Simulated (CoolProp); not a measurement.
A single-stage vapour-compression cycle with the fluid: evaporating at 254.15 K (dew point), condensing at 315.15 K (bubble point), superheat 8 K, subcooling 0 K, compressor efficiency 0.75, no pressure losses. The same conditions are run with several fluids, on thermodynamics alone (safety and materials aside).

The numbers come from the reference Helmholtz-energy equation of state of each fluid (hydrogen sulfide: Lemmon 2006; dimethyl ether: Wu 2011; R125: Lemmon 2005; R1234ze(E): Thol 2016; R1336mzz(E): Akasaka 2023; propane: Lemmon 2009) in CoolProp.

```tsv
fluid	cooling COP	pressure ratio	discharge temperature (K)	refrigerating effect (kJ/kg)	volumetric capacity (kJ/m³)
hydrogen sulfide	2.28	5.29	432.0	369	?
dimethyl ether	2.43	7.24	361.9	324	923
R125	?	?	333.6	72.2	?
R1234ze(E)	2.24	?	334.3	120	658
R1336mzz(E)	?	?	323.7	97.8	221
propane	2.23	5.66	?	253	1390
```

### Question
Some entries are withheld; supply them.

### Answer

- hydrogen sulfide, volumetric capacity (kJ/m³): 3500
- R125, cooling COP: 1.82
- R125, pressure ratio: 6.02
- R125, volumetric capacity (kJ/m³): 1530
- R1234ze(E), pressure ratio: 7.99
- R1336mzz(E), cooling COP: 2.20
- R1336mzz(E), pressure ratio: 11.5
- propane, discharge temperature (K): 344.0
